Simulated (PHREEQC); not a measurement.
Synthetic water in mmol/kgw, 55 °C, pH 8.02, pe -0.1: Na 4.62; K 0.429; Ca 1.36; Mg 3.53; Cl 9.27; S(6) 1.79; Alkalinity (meq/kgw) 2.07; Ba 0.02; Mn(2) 0.107.

Cl is adjusted to close the charge balance.
Valence states are taken as typed.

Computed with PHREEQC (ion-association model, wateq4f.dat).

Q: The ionic strength comes out as 0.0189 mol/kgw. What activity coefficients do Mn+2, MnOH+, SO4-2, Ba+2, OH- get?

A: Mn+2 0.58, MnOH+ 0.87, SO4-2 0.57, Ba+2 0.57, OH- 0.86.

This is a speciation only: nothing precipitates in the calculation. Examples of supersaturated solids here: Rhodochrosite, Barite. Others may be too. Species that the database lacks are ignored. Constants without temperature data keep their 25 °C values here.
